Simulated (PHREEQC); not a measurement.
Part of a PHREEQC output (ion-association model, wateq4f.dat) (species under 1e-09 mol/kgw left out):

```
Initial solution 1.

-----------------------------Solution composition------------------------------

	Elements           Molality       Moles

	Ca                2.450e-03   2.450e-03
	Cl                1.230e-03   1.230e-03
	K                 6.910e-04   6.910e-04
	Li                5.640e-06   5.640e-06
	Mg                1.770e-03   1.770e-03
	Mn(2)             1.280e-06   1.280e-06
	Na                1.186e-03   1.186e-03  Charge balance
	S(6)              4.790e-03   4.790e-03
	Sr                1.600e-05   1.600e-05

----------------------------Description of solution----------------------------

                                       pH  =   3.480
                                       pe  =   9.900
                        Activity of water  =   1.000
                 Ionic strength (mol/kgw)  =   1.571e-02
                       Mass of water (kg)  =   1.000e+00
                 Total alkalinity (eq/kg)  =  -4.526e-04
                       Temperature (°C)  =  25.00
                  Electrical balance (eq)  =   2.351e-12
 Percent error, 100*(Cat-|An|)/(Cat+|An|)  =   0.00
                               Iterations  =   8
                                  Total H  = 1.110129e+02
                                  Total O  = 5.552538e+01

----------------------------Distribution of species----------------------------

                                               Log       Log       Log    mole V
   Species          Molality    Activity  Molality  Activity     Gamma  cm³/mol

   H+              3.687e-04   3.311e-04    -3.433    -3.480    -0.047      0.00
   H2O             5.551e+01   9.998e-01     1.744    -0.000     0.000     18.07
Ca            2.450e-03
   Ca+2            1.915e-03   1.182e-03    -2.718    -2.927    -0.209     (0)
   CaSO4           5.337e-04   5.356e-04    -3.273    -3.271     0.002     (0)
   CaHSO4+         1.178e-06   1.039e-06    -5.929    -5.983    -0.054     (0)
Cl            1.230e-03
   Cl-             1.230e-03   1.082e-03    -2.910    -2.966    -0.056     (0)
   MnCl+           3.171e-09   2.806e-09    -8.499    -8.552    -0.053     (0)
K             6.910e-04
   K+              6.802e-04   5.984e-04    -3.167    -3.223    -0.056     (0)
   KSO4-           1.077e-05   9.547e-06    -4.968    -5.020    -0.052     (0)
Li            5.640e-06
   Li+             5.584e-06   4.963e-06    -5.253    -5.304    -0.051     (0)
   LiSO4-          5.557e-08   4.918e-08    -7.255    -7.308    -0.053     (0)
Mg            1.770e-03
   Mg+2            1.330e-03   8.291e-04    -2.876    -3.081    -0.205     (0)
   MgSO4           4.397e-04   4.413e-04    -3.357    -3.355     0.002     (0)
Mn(2)         1.280e-06
   Mn+2            1.021e-06   6.366e-07    -5.991    -6.196    -0.205     (0)
   MnSO4           2.561e-07   2.570e-07    -6.592    -6.590     0.002     (0)
   MnCl+           3.171e-09   2.806e-09    -8.499    -8.552    -0.053     (0)
Na            1.186e-03
   Na+             1.173e-03   1.036e-03    -2.931    -2.984    -0.054     (0)
   NaSO4-          1.330e-05   1.179e-05    -4.876    -4.928    -0.052     (0)
S(6)          4.790e-03
   SO4-2           3.705e-03   2.270e-03    -2.431    -2.644    -0.213     (0)
   CaSO4           5.337e-04   5.356e-04    -3.273    -3.271     0.002     (0)
   MgSO4           4.397e-04   4.413e-04    -3.357    -3.355     0.002     (0)
   HSO4-           8.276e-05   7.309e-05    -4.082    -4.136    -0.054     (0)
   NaSO4-          1.330e-05   1.179e-05    -4.876    -4.928    -0.052     (0)
   KSO4-           1.077e-05   9.547e-06    -4.968    -5.020    -0.052     (0)
   SrSO4           3.432e-06   3.444e-06    -5.464    -5.463     0.002     (0)
   CaHSO4+         1.178e-06   1.039e-06    -5.929    -5.983    -0.054     (0)
   MnSO4           2.561e-07   2.570e-07    -6.592    -6.590     0.002     (0)
   LiSO4-          5.557e-08   4.918e-08    -7.255    -7.308    -0.053     (0)
Sr            1.600e-05
   Sr+2            1.257e-05   7.780e-06    -4.901    -5.109    -0.208     (0)
   SrSO4           3.432e-06   3.444e-06    -5.464    -5.463     0.002     (0)

------------------------------Saturation indices-------------------------------

  Phase               SI** log IAP   log K(298 K,   1 atm)

  Birnessite      -16.08     27.52   43.60  MnO2
  Brucite         -12.96      3.88   16.84  Mg(OH)2
  Celestite        -1.12     -7.75   -6.63  SrSO4
  Epsomite         -3.59     -5.73   -2.14  MgSO4:7H2O
  Gypsum           -0.99     -5.57   -4.58  CaSO4:2H2O
  H2(g)           -26.76    -29.91   -3.15  H2
  H2O(g)           -1.51     -0.00    1.51  H2O
  Halite           -7.53     -5.95    1.58  NaCl
  Hausmannite     -31.98     29.05   61.03  Mn3O4
  Manganite       -11.20     14.14   25.34  MnOOH
  Mirabilite       -7.50     -8.61   -1.11  Na2SO4:10H2O
  MnCl2:4H2O      -14.84    -12.13    2.71  MnCl2:4H2O
  MnSO4           -11.51     -8.84    2.67  MnSO4
  Nsutite         -15.04     27.52   42.56  MnO2
  O2(g)           -29.67    -32.56   -2.89  O2
  Portlandite     -18.77      4.03   22.80  Ca(OH)2
  Pyrochroite     -14.44      0.76   15.20  Mn(OH)2
  Pyrolusite      -13.86     27.52   41.38  MnO2
  Thenardite       -8.43     -8.61   -0.18  Na2SO4

**For a gas, SI = log10(fugacity). Fugacity = pressure * phi / 1 atm.
  For ideal gases, phi = 1.
```

**Question.** What share of the Sr does its main species hold, and what mean charge does dissolved Sr carry?

**Answer.** Sr+2 holds 79 % of the Sr; over all its species the charge per Sr is 1.57.

No solid was allowed to form. Rows of some solids may be left out of the saturation table.
